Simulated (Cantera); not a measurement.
A closed system holds: 1 mol Ti(OiPr)4, 3.1 mol H2O, 63 mol N2, at 2173.15 K and 12000 Pa.

Cantera equilibrium calculation (NASA polynomials, part measured and part estimated; ideal gas, pure solids and liquids). Candidate condensed phases: C, C6H6, C7H8, C8H18, H2O, Ti, TiC, TiN, TiO, TiO2, Ti2O3, Ti3O5, Ti4O7; 139 gas species. The feed counts by its element totals alone. TiC: taken at fixed stoichiometry. Kinetics and transport are ignored.

Base state: N2 0.715, H2 0.187, CO 0.0812, HCN 0.0101, H 0.00602, HNC 0.000764, C2H2 (acetylene) 0.000412, CN 1.10e-5 (mole fractions); condensed: C(graphite) + TiC(s).

Problem. What changes in the equilibrium state with this change: temperature from 2173.15 K to 1798.15 K?

Solution. 
```json
[
 {"species": "N2", "before": "0.715", "after": "0.721"},
 {"species": "H2", "before": "0.187", "after": "0.195"},
 {"species": "CO", "before": "0.0812", "after": "0.0814"},
 {"species": "HCN", "before": "0.0101", "after": "0.00228"},
 {"species": "CN", "before": "1.10e-5", "after": "7.36e-8"},
 {"species": "H", "before": "0.00602", "after": "0.000449"},
 {"species": "C2H2 (acetylene)", "before": "0.000412", "after": "3.36e-5"},
 {"species": "HNC", "before": "0.000764", "after": "8.61e-5"},
 {"species": "C(graphite), mol", "before": "2.88", "after": "3.69"},
 {"species": "TiC(s), mol", "before": "1.000", "after": "1.00"}
]
```
